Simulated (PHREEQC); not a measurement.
Model water analysis in mg/kgw, 40 °C, pH 6.71, pe 8: Na 2640; K 298; Ca 169; Mg 199; Cl 2780; S(6) as SO4 2960; Alkalinity as HCO3 254; Zn 1.14; O(0) (dissolved oxygen) 2.23; Br 41; Ba 2.75; Sr 293.

Valence states are taken as typed.

Computed with PHREEQC (ion-association model, wateq4f.dat).

This is a speciation only: nothing precipitates in the calculation.

### Question
Predict the ionic strength, charge-balance error.

### Answer
ionic strength 0.164 mol/kgw; charge-balance error 3.5 %.

### Question
In which forms is Ca present?

### Answer
Ca+2 68 %, CaSO4 31 %, CaHCO3+ 1.3 % of the Ca.

Examples of supersaturated solids here: Barite, Celestite. Others may be too. Away from 25 °C the constants follow the database's enthalpies or fits; those with neither stay at their 25 °C values.
